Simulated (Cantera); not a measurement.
A Cantera script and what it prints.

```python
import numpy as np
import cantera as ct

gas_names = """
    C CCL CCL2 CCL3 CCL4 CH CHCL CHCL3 CH2 CH2CL2 CH3 CH3CL CH4 C2 C2CL2 C2CL4 C2CL6 C2H C2HCL
    C2H2,acetylene C2H2,vinylidene C2H3,vinyl C2H4 C2H5 C2H6 C3 C3H3,propargyl C3H4,allene C3H4,propyne
    C3H4,cyclo- C3H5,allyl C3H6,propylene C3H6,cyclo- C3H7,n-propyl C3H7,i-propyl C3H8 C4 C4H2
    C4H4,1,3-cyclo- C4H6,butadiene C4H6,2-butyne C4H6,cyclo- C4H8,1-butene C4H8,cis2-buten
    C4H8,tr2-butene C4H8,isobutene C4H8,cyclo- C4H9,n-butyl C4H9,i-butyl C4H9,s-butyl C4H9,t-butyl
    C4H10,isobutane C4H10,n-butane C5 C5H6,1,3cyclo- C5H8,cyclo- C5H10,1-pentene C5H10,cyclo-
    C5H11,pentyl C5H11,t-pentyl C5H12,n-pentane C5H12,i-pentane CH3C(CH3)2CH3 C6H2 C6H5,phenyl C6H6
    C6H10,cyclo- C6H12,1-hexene C6H12,cyclo- C6H13,n-hexyl C7H7,benzyl C7H8 C7H14,1-heptene
    C7H15,n-heptyl C7H16,n-heptane C8H8,styrene C8H10,ethylbenz C8H16,1-octene C8H17,n-octyl
    C8H18,isooctane C8H18,n-octane C9H19,n-nonyl C10H8,naphthale C10H21,n-decyl C12H9,o-bipheny
    C12H10,bipheny CL CL2 H HCL H2
""".split()
cond_names = """
    C(gr) C6H6(L) C7H8(L) C8H18(L),n-octa
""".split()


def load(file, names, dense=False):
    # The tables refer to 1 bar. Condensed volumes are neglected.
    table = {s.name: s for s in ct.Species.list_from_file(file)}
    out = []
    for n in names:
        d = dict(table[n].input_data)
        d["thermo"] = dict(d["thermo"], **{"reference-pressure": 1e5})
        if dense:
            d["equation-of-state"] = {"model": "constant-volume", "density": "1e6 g/cm^3"}
        out.append(ct.Species.from_dict(d))
    return out


gas = ct.Solution(thermo="ideal-gas", species=load("nasa_gas.yaml", gas_names))
cond = {s.name: ct.Solution(thermo="fixed-stoichiometry", species=[s], name=s.name)
        for s in load("nasa_condensed.yaml", cond_names, dense=True)}
atoms = {
    'CH3Cl': {'C': 1, 'H': 3, 'CL': 1},
}
top_T = {'C(gr)': 4500}  # K; cautious upper limits of use, not melting points


def equilibrate(T, P, feed):
    n = {}
    for name, mol in feed.items():
        for a, k in atoms[name].items():
            n[a] = n.get(a, 0.0) + k * mol
    gas.TPX = T, P, n
    mass = sum(n.values()) * gas.mean_molecular_weight
    gas.equilibrate("TP")
    valid = [c for c in cond.values() if c.min_temp <= T <= top_T.get(c.name, c.max_temp)]
    mix = ct.Mixture([(gas, mass / gas.mean_molecular_weight)] + [(c, 0.0) for c in valid])
    mix.T, mix.P = T, P
    mix.equilibrate("TP", solver="vcs", rtol=1e-11, max_steps=5000)
    return mix


results = []
feed = {'CH3Cl': 1}  # mol
T = 3473  # K
P = 92000  # Pa
mix = equilibrate(T, P, feed)
results.append((T, P, feed, dict(zip(mix.species_names, mix.species_moles))))
print(gas.report(threshold=1e-06))
for i in range(1, mix.n_phases):
    print(f"{mix.phase(i).name:16s} {mix.phase_moles(i):12.5e} mol")
```

Output:

```
       temperature   3473 K
          pressure   92000 Pa
           density   0.054685 kg/m^3
  mean mol. weight   17.164 kg/kmol
   phase of matter   gas

                          1 kg             1 kmol
                     ---------------   ---------------
          enthalpy        1.2564e+07        2.1565e+08  J
   internal energy        1.0881e+07        1.8677e+08  J
           entropy             14087         2.418e+05  J/K
    Gibbs function       -3.6362e+07       -6.2411e+08  J
 heat capacity c_p              2008             34464  J/K
 heat capacity c_v            1523.5             26150  J/K

                      mass frac. Y      mole frac. X     chem. pot. / RT
                     ---------------   ---------------   ---------------
                 C         0.0018688         0.0026706           -4.0679
               CCL        0.00021951        7.9386e-05           -25.764
              CCL2        8.6685e-06        1.7945e-06            -47.46
                CH        0.00021945        0.00028932           -15.507
              CHCL        5.4348e-05        1.9246e-05           -37.203
               CH2        0.00010819        0.00013239           -26.947
               CH3        3.9742e-05        4.5369e-05           -38.386
               CH4        2.5974e-06        2.7789e-06           -49.826
                C2         0.0040136         0.0028678           -8.1358
             C2CL2        4.7161e-05        8.5277e-06           -51.528
               C2H          0.025778          0.017677           -19.575
             C2HCL         0.0051834          0.001471           -41.271
    C2H2,acetylene          0.074453          0.049079           -31.015
   C2H2,vinylidene        0.00059689        0.00039346           -31.015
        C2H3,vinyl        1.5585e-05        9.8906e-06           -42.454
                C3          0.054009          0.025727           -12.204
    C3H3,propargyl        4.4064e-05        1.9365e-05           -46.522
                C4        0.00079019         0.0002823           -16.272
              C4H2          0.012084         0.0041433           -39.151
                C5         0.0056701         0.0016205            -20.34
              C6H2         0.0016234        0.00037612           -47.286
                CL           0.33139           0.16045           -21.696
               CL2        0.00026271        6.3599e-05           -43.392
                 H          0.016732            0.2849           -11.439
               HCL           0.43633           0.20542           -33.135
                H2          0.028453           0.24225           -22.879
     [  +65 minor]        2.1163e-06         1.081e-06

C(gr)             3.15656e-01 mol
```

Equilibrium computed with Cantera from the NASA thermochemical tables; the gas is ideal and each condensed phase is pure. The tables' values for CCl are old estimates; treat these amounts as uncertain.
